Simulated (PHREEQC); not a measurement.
Part of a PHREEQC output (ion-association model, phreeqc.dat) (species under 1e-09 mol/kgw left out):

```
Initial solution 1.

-----------------------------Solution composition------------------------------

	Elements           Molality       Moles

	Cl                2.500e-03   2.500e-03
	Na                2.500e-03   2.500e-03
	S(6)              5.211e-02   5.211e-02
	Zn                5.200e-02   5.200e-02

----------------------------Description of solution----------------------------

                                       pH  =   4.090      Charge balance
                                       pe  =   4.000
    Specific Conductance (µS/cm,  40°C)  = 6655
                        Density (g/cm³)  =   1.00054
                               Volume (L)  =   1.00801
                        Activity of water  =   0.999
                 Ionic strength (mol/kgw)  =   1.128e-01
                       Mass of water (kg)  =   1.000e+00
                 Total alkalinity (eq/kg)  =  -2.200e-04
                       Temperature (°C)  =  40.00
                  Electrical balance (eq)  =  -5.425e-12
 Percent error, 100*(Cat-|An|)/(Cat+|An|)  =  -0.00
                               Iterations  =  10
                                  Total H  = 1.110127e+02
                                  Total O  = 5.571466e+01

----------------------------Distribution of species----------------------------

                                               Log       Log       Log    mole V
   Species          Molality    Activity  Molality  Activity     Gamma  cm³/mol

   H+              9.951e-05   8.126e-05    -4.002    -4.090    -0.088      0.00
   H2O             5.551e+01   9.986e-01     1.744    -0.001     0.000     18.16
Cl            2.500e-03
   Cl-             2.383e-03   1.793e-03    -2.623    -2.746    -0.124     18.60
   ZnCl+           1.166e-04   8.805e-05    -3.933    -4.055    -0.122     -2.06
   ZnCl2           1.706e-07   1.751e-07    -6.768    -6.757     0.011     77.90
   ZnOHCl          6.910e-09   7.092e-09    -8.161    -8.149     0.011     (0)
Na            2.500e-03
   Na+             2.391e-03   1.848e-03    -2.621    -2.733    -0.112     -0.45
   NaSO4-          1.089e-04   8.451e-05    -3.963    -4.073    -0.110     15.93
S(6)          5.211e-02
   SO4-2           2.388e-02   8.334e-03    -1.622    -2.079    -0.457     17.10
   ZnSO4           2.065e-02   2.119e-02    -1.685    -1.674     0.011     19.74
   Zn(SO4)2-2      3.677e-03   1.286e-03    -2.435    -2.891    -0.456     -0.99
   HSO4-           1.210e-04   9.305e-05    -3.917    -4.031    -0.114     41.32
   NaSO4-          1.089e-04   8.451e-05    -3.963    -4.073    -0.110     15.93
Zn            5.200e-02
   Zn+2            2.756e-02   9.719e-03    -1.560    -2.012    -0.453    -25.47
   ZnSO4           2.065e-02   2.119e-02    -1.685    -1.674     0.011     19.74
   Zn(SO4)2-2      3.677e-03   1.286e-03    -2.435    -2.891    -0.456     -0.99
   ZnCl+           1.166e-04   8.805e-05    -3.933    -4.055    -0.122     -2.06
   ZnOH+           5.031e-07   3.869e-07    -6.298    -6.412    -0.114     (0)
   ZnCl2           1.706e-07   1.751e-07    -6.768    -6.757     0.011     77.90
   ZnOHCl          6.910e-09   7.092e-09    -8.161    -8.149     0.011     (0)

------------------------------Saturation indices-------------------------------

  Phase               SI** log IAP   log K(313 K,   1 atm)

  H2(g)           -16.26    -19.39   -3.13  H2
  H2O(g)           -1.14     -0.00    1.14  H2O
  Halite           -7.06     -5.48    1.58  NaCl
  O2(g)           -46.00    -48.99   -2.98  O2
  Zn(OH)2(e)       -5.33      6.17   11.50  Zn(OH)2

**For a gas, SI = log10(fugacity). Fugacity = pressure * phi / 1 atm.
  For ideal gases, phi = 1.
```

**Question.** What share of the Zn does its main species hold, and what mean charge does dissolved Zn carry?

**Answer.** Zn+2 holds 53 % of the Zn; over all its species the charge per Zn is 0.92.

This is a speciation only: nothing precipitates in the calculation. Complexes and solids missing from the database can't appear. Away from 25 °C the constants follow the database's enthalpies or fits; those with neither stay at their 25 °C values. Rows of some solids may be left out of the saturation table. The pe isn't typed and stays at its default of 4, so the indices of metals, sulfur and redox gases mean little. The printed conductance leaves out ions that have no diffusion coefficient in the database. Solids whose constants lack an enthalpy keep their 25 °C log K in the table.
